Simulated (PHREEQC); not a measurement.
PHREEQC input (ion-association model, phreeqc.dat):

```
SOLUTION 1
  temp 80
  units mol/kgw
  pH 7 charge
  F 0.008348
  Na 0.00086
  Si 4.8e-05
  N(-3) 9.6e-05
  S(6) 0.00099
END
```

Output:

```
Initial solution 1.

-----------------------------Solution composition------------------------------

	Elements           Molality       Moles

	F                 8.348e-03   8.348e-03
	N(-3)             9.600e-05   9.600e-05
	Na                8.600e-04   8.600e-04
	S(6)              9.900e-04   9.900e-04
	Si                4.800e-05   4.800e-05

----------------------------Description of solution----------------------------

                                       pH  =   2.779      Charge balance
                                       pe  =   4.000
    Specific Conductance (µS/cm,  80°C)  = 2018
                        Density (g/cm³)  =   0.97195
                               Volume (L)  =   1.02916
                        Activity of water  =   1.000
                 Ionic strength (mol/kgw)  =   3.375e-03
                       Mass of water (kg)  =   1.000e+00
                 Total alkalinity (eq/kg)  =  -9.372e-03
                       Temperature (°C)  =  80.00
                  Electrical balance (eq)  =  -3.502e-14
 Percent error, 100*(Cat-|An|)/(Cat+|An|)  =  -0.00
                               Iterations  =  14
                                  Total H  = 1.110223e+02
                                  Total O  = 5.551034e+01

----------------------------Distribution of species----------------------------

                                               Log       Log       Log    mole V
   Species          Molality    Activity  Molality  Activity     Gamma  cm³/mol

   H+              1.774e-03   1.662e-03    -2.751    -2.779    -0.028      0.00
   OH-             1.665e-10   1.550e-10    -9.778    -9.810    -0.031     -4.62
   H2O             5.551e+01   9.998e-01     1.744    -0.000     0.000     18.54
F             8.348e-03
   HF              7.191e-03   7.197e-03    -2.143    -2.143     0.000     13.90
   F-              1.047e-03   9.751e-04    -2.980    -3.011    -0.031     -2.64
   HF2-            3.228e-05   3.007e-05    -4.491    -4.522    -0.031     22.30
   SiF6-2          7.425e-06   5.621e-06    -5.129    -5.250    -0.121     42.08
   NaF             4.478e-07   4.482e-07    -6.349    -6.349     0.000      8.44
H(0)          2.462e-17
   H2              1.231e-17   1.232e-17   -16.910   -16.909     0.000     28.57
N(-3)         9.600e-05
   NH4+            9.540e-05   8.870e-05    -4.020    -4.052    -0.032     17.92
   NH4SO4-         5.955e-07   5.548e-07    -6.225    -6.256    -0.031     46.88
   NH3             7.881e-10   7.887e-10    -9.103    -9.103     0.000     24.35
Na            8.600e-04
   Na+             8.568e-04   7.988e-04    -3.067    -3.098    -0.030      0.11
   NaSO4-          2.795e-06   2.609e-06    -5.554    -5.584    -0.030      9.26
   NaF             4.478e-07   4.482e-07    -6.349    -6.349     0.000      8.44
   NaOH            1.237e-23   1.238e-23   -22.907   -22.907     0.000     (0)
O(0)          0.000e+00
   O2              0.000e+00   0.000e+00   -43.576   -43.576     0.000     33.17
S(6)          9.900e-04
   SO4-2           6.415e-04   4.855e-04    -3.193    -3.314    -0.121     15.12
   HSO4-           3.451e-04   3.215e-04    -3.462    -3.493    -0.031     41.31
   NaSO4-          2.795e-06   2.609e-06    -5.554    -5.584    -0.030      9.26
   NH4SO4-         5.955e-07   5.548e-07    -6.225    -6.256    -0.031     46.88
Si            4.800e-05
   H4SiO4          4.058e-05   4.061e-05    -4.392    -4.391     0.000     49.37
   SiF6-2          7.425e-06   5.621e-06    -5.129    -5.250    -0.121     42.08
   H3SiO4-         1.534e-11   1.429e-11   -10.814   -10.845    -0.031     27.39
   H2SiO4-2        1.028e-20   7.798e-21   -19.988   -20.108    -0.120     (0)

------------------------------Saturation indices-------------------------------

  Phase               SI** log IAP   log K(353 K,   1 atm)

  Chalcedony       -1.38     -4.39   -3.01  SiO2
  H2(g)           -13.78    -16.91   -3.13  H2
  H2O(g)           -0.33     -0.00    0.33  H2O
  NH3(g)           -9.96     -9.10    0.86  NH3
  O2(g)           -40.47    -43.58   -3.11  O2
  Quartz           -1.09     -4.39   -3.30  SiO2
  SiO2(a)          -2.06     -4.39   -2.33  SiO2

**For a gas, SI = log10(fugacity). Fugacity = pressure * phi / 1 atm.
  For ideal gases, phi = 1.
```

Precipitation was switched off in this run. Away from 25 °C the constants follow the database's enthalpies or fits; those with neither stay at their 25 °C values. SiF6-2 is the database's only silicon fluoride. Rows of some solids may be left out of the saturation table. The pe isn't typed and stays at its default of 4, so the indices of metals, sulfur and redox gases mean little. Solids whose constants lack an enthalpy keep their 25 °C log K in the table.
